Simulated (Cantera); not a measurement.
Cantera with NASA thermochemical tables; ideal gases at 1 bar, condensed phases pure. Values are per mole of reaction as written; species without (g) are pure solids or liquids, kept so even where they would boil at 1 bar.

8 Li + 2 NO₂(g) + 3 F₂(g) → 4 Li₂O + 2 NF₃(g)

```tsv
T (K)	ΔH° (kJ)	ΔS° (J/K)	ΔG° (kJ)	log10 K	condensed phases
425	?	?	?	?	Li(s), Li₂O(s)
525	?	?	?	?	Li(l), Li₂O(s)
625	-2755.9	-715.2	-2308.9	192.97	Li(l), Li₂O(s)
725	-2754.2	-712.6	-2237.5	161.21	Li(l), Li₂O(s)
825	-2751.1	-708.6	-2166.4	137.16	Li(l), Li₂O(s)
925	-2746.7	-703.6	-2095.8	118.35	Li(l), Li₂O(s)
```

### Question
What belongs in the gaps?

### Answer

- 425, ΔH° (kJ): -2730.1
- 425, ΔS° (J/K): -658.4
- 425, ΔG° (kJ): -2450.3
- 425, log10 K: 301.15
- 525, ΔH° (kJ): -2756.0
- 525, ΔS° (J/K): -715.3
- 525, ΔG° (kJ): -2380.5
- 525, log10 K: 236.84
